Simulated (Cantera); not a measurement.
Cantera run:

```python
import numpy as np
import cantera as ct

gas_names = """
    O2 B2O2 B3O3F3 BF3 O
""".split()
cond_names = """
    B2O3(L) B(b) B(L)
""".split()


# ... load() reads the species with a 1 bar reference pressure and builds the phases ...
species = {s.name: s for s in load("nasa_gas.yaml", gas_names) + load("nasa_condensed.yaml", cond_names)}
# Each term lists the table entries of one substance; the one whose range holds T is used.
reactions = {
    '2 B2O3 = O2(g) + 2 B2O2(g)':
        [(-2, ['B2O3(L)']), (1, ['O2']), (2, ['B2O2'])],
    'B3O3F3(g) = BF3(g) + 3 O(g) + 2 B':
        [(-1, ['B3O3F3']), (1, ['BF3']), (3, ['O']), (2, ['B(b)', 'B(L)'])],
}


def pick(names, T):
    return next(species[n] for n in names if species[n].thermo.min_temp <= T <= species[n].thermo.max_temp)


results = []
for label, terms in reactions.items():
    print(label)
    print("     T/K   dH/kJ  dS/(J/K)   dG/kJ   log10 K")
    for T in [1900, 2000, 2100, 2200, 2300, 2400]:
        used = [(nu, pick(names, T)) for nu, names in terms]
        dH = sum(nu * s.thermo.h(T) for nu, s in used) / 1e6
        dS = sum(nu * s.thermo.s(T) for nu, s in used) / 1e3
        dG = dH - T * dS / 1e3
        logK = -dG * 1e6 / (ct.gas_constant * T * np.log(10))
        results.append((label, T, dH, dS, dG, logK, [s.name for _, s in used]))
        print(f"{T:8g} {dH:8.1f} {dS:8.1f} {dG:8.1f} {logK:8.2f}")
```

Output:

```
2 B2O3 = O2(g) + 2 B2O2(g)
     T/K   dH/kJ  dS/(J/K)   dG/kJ   log10 K
    1900   1503.9    444.9    658.5   -18.10
    2000   1498.6    442.2    614.1   -16.04
    2100   1493.3    439.7    570.0   -14.18
    2200   1488.2    437.3    526.2   -12.49
    2300   1483.1    435.0    482.6   -10.96
    2400   1478.1    432.9    439.2    -9.56
B3O3F3(g) = BF3(g) + 3 O(g) + 2 B
     T/K   dH/kJ  dS/(J/K)   dG/kJ   log10 K
    1900   1982.7    419.9   1185.0   -32.58
    2000   1982.7    419.8   1143.0   -29.85
    2100   1982.7    419.8   1101.0   -27.39
    2200   1982.7    419.9   1059.0   -25.14
    2300   1982.8    419.9   1017.0   -23.10
    2400   2083.4    462.7    972.9   -21.17
```

Standard-state values (1 bar) from the NASA 1993 polynomials, evaluated with Cantera. Condensed species are held in their standard states even where they would react or evaporate.
